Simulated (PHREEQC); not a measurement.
Solution (75 °C): 11 mmol/kgw KI and 0.61 mmol/kgw H4SiO4. Closed to the air; pH follows from the charge balance.

Computed with PHREEQC (ion-association model, wateq4f.dat).

| Item | Result |
|---|---|
| pH | 6.14 |
| ionic strength | 0.0110 mol/kgw |

```csv
species,molality,activity,log γ
I-,0.0110,0.00976,-0.052
K+,0.0110,0.00975,-0.053
H4SiO4,0.000610,0.000611,0.001
H+,8.08e-7,7.28e-7,-0.045
H3SiO4-,5.05e-7,4.49e-7,-0.052
OH-,3.02e-7,2.68e-7,-0.053
```

This is a speciation only: nothing precipitates in the calculation. Examples of supersaturated solids here: Quartz (slow to form). Others may be too. Away from 25 °C the constants follow the database's enthalpies or fits; those with neither stay at their 25 °C values.
